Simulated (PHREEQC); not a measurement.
TMAH is added in steps, without added water, to 1 kg of water holding 0.04 mol KH2PO4, 0.00087 mol HCl and 4e-05 mol NiSO4, at 25 °C. O2 is buffered at 0.21 atm. CO2 from the air is kept out. The run lets Ni(OH)2, Ni3(PO4)2, Ni4(OH)6SO4, Morenosite precipitate or redissolve, and no other solid.

Base run: PHREEQC, ion-association model, wateq4f.dat. Each further column changes one thing. The table gives HPO4-2 (mol/kgw).

```
TMAH added (mol)     base  0.044 mol/kgw KHF2 added  diluted 5-fold with water  NiSO4 from 4e-05 to 4.4e-05 mol/kgw  no solid may form
----------------  -------  ------------------------  -------------------------  -----------------------------------  -----------------
0                 2.77e-5                   7.09e-6                    7.65e-6                              2.77e-5            2.77e-5
0.00765           0.00656                   1.01e-5                    0.00740                              0.00656            0.00656
0.0153             0.0140                   1.49e-5                    0.00561                               0.0139             0.0140
0.02295            0.0214                   2.33e-5                        [?]                               0.0214             0.0214
0.02805            0.0264                       [?]                        [?]                               0.0264             0.0264
0.0357             0.0338                   6.90e-5                        [?]                               0.0338             0.0339
0.04335            0.0370                       [?]                    0.00196                               0.0370             0.0370
0.051              0.0311                   0.00592                    0.00161                               0.0311             0.0312
```

Task: Some entries are withheld; supply them.

Result: 
- 0.02295, diluted 5-fold with water: 0.00396
- 0.02805, 0.044 mol/kgw KHF2 added: 3.32e-5
- 0.02805, diluted 5-fold with water: 0.00323
- 0.0357, diluted 5-fold with water: 0.00247
- 0.04335, 0.044 mol/kgw KHF2 added: 0.000372

(CH3)4N+ isn't in the database: it is added as a free cation with an ion size of 4 Å. H3PO4, which wateq4f.dat lacks, is added to it with the constant of phreeqc.dat. The database has no phosphate complexes of Ni. The database's Ni(OH)2 is the aged solid; a fresh precipitate is more soluble. wateq4f.dat counts part of the HF as a dimer, H2F2, which phreeqc.dat doesn't know; its constant is uncertain. In at least one series the solution becomes supersaturated in solids that the run did not let form, among them Ni(OH)2, Ni3(PO4)2.
